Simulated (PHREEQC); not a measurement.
Part of a PHREEQC output (ion-association model, wateq4f.dat) (species under 1e-09 mol/kgw left out):

```
Initial solution 1.

-----------------------------Solution composition------------------------------

	Elements           Molality       Moles

	Cl                4.700e-02   4.700e-02
	N(-3)             1.100e-01   1.100e-01
	Na                4.700e-02   4.700e-02
	S(-2)             1.100e-01   1.100e-01

----------------------------Description of solution----------------------------

                                       pH  =   8.076      Charge balance
                                       pe  =   4.000
                        Activity of water  =   0.995
                 Ionic strength (mol/kgw)  =   1.516e-01
                       Mass of water (kg)  =   1.000e+00
                 Total alkalinity (eq/kg)  =   1.100e-01
                       Temperature (°C)  =  25.00
                  Electrical balance (eq)  =  -7.416e-11
 Percent error, 100*(Cat-|An|)/(Cat+|An|)  =  -0.00
                               Iterations  =   5
                                  Total H  = 1.115624e+02
                                  Total O  = 5.550622e+01

----------------------------Distribution of species----------------------------

                                               Log       Log       Log    mole V
   Species          Molality    Activity  Molality  Activity     Gamma  cm³/mol

   OH-             1.628e-06   1.187e-06    -5.788    -5.925    -0.137     (0)
   H+              1.037e-08   8.386e-09    -7.984    -8.076    -0.092      0.00
   H2O             5.551e+01   9.947e-01     1.744    -0.002     0.000     18.07
Cl            4.700e-02
   Cl-             4.700e-02   3.445e-02    -1.328    -1.463    -0.135     (0)
N(-3)         1.100e-01
   NH4+            1.046e-01   7.940e-02    -0.980    -1.100    -0.120     (0)
   NH3             5.395e-03   5.395e-03    -2.268    -2.268     0.000     (0)
Na            4.700e-02
   Na+             4.700e-02   3.565e-02    -1.328    -1.448    -0.120     (0)
S(-2)         1.100e-01
   HS-             1.046e-01   7.627e-02    -0.980    -1.118    -0.137     (0)
   H2S             5.400e-03   5.592e-03    -2.268    -2.252     0.015     (0)
   S-2             3.352e-06   1.098e-06    -5.475    -5.959    -0.485     (0)

------------------------------Saturation indices-------------------------------

  Phase               SI** log IAP   log K(298 K,   1 atm)

  H2(g)           -24.15    -27.30   -3.15  H2
  H2O(g)           -1.51     -0.00    1.51  H2O
  H2S(g)           -1.26     -2.25   -1.00  H2S
  Halite           -4.49     -2.91    1.58  NaCl
  NH3(g)           -4.04     -2.27    1.77  NH3
  O2(g)           -34.89    -37.78   -2.89  O2
  Sulfur           17.07      2.04  -15.03  S

**For a gas, SI = log10(fugacity). Fugacity = pressure * phi / 1 atm.
  For ideal gases, phi = 1.
```

What share of the S does its main species hold, and what mean charge does dissolved S carry?

HS- holds 95 % of the S; over all its species the charge per S is -0.95.

This is a speciation only: nothing precipitates in the calculation. Complexes and solids missing from the database can't appear. The polysulfide entries of wateq4f.dat were taken out for this run. Rows of some solids may be left out of the saturation table. The pe isn't typed and stays at its default of 4, so the indices of metals, sulfur and redox gases mean little.
